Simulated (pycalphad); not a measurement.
**Effect of V content in Si-V**

All values are pycalphad results on the COST 507 light-alloy database (1999) (1 atm), not direct measurements. The data set is of 1999 and partly superseded. Amounts are mole fractions of atoms. Kinetics are ignored, which matters at the lower temperatures.

Question: One of these alloys has its liquidus at 2196 K, its solidus at 2192 K, and holds SIV3 0.99, SI3V5 0.01 at 650 K. Which?
(A) Si-49.9V (at.%)
(B) Si-37.42V (at.%)
(C) Si-12.47V (at.%)
(D) Si-74.85V (at.%)

Answer: D, Si-74.85V (at.%). The others: Si-12.47V (at.%), liquidus 1825, solidus 1675; Si-37.42V (at.%), liquidus 1942, solidus 1924; Si-49.9V (at.%), liquidus 2160, solidus 1924

Database names, with the compositions (at.%) that they take in these runs: SI3V5: V 62 Si 37; SIV3: V 75 Si 25.
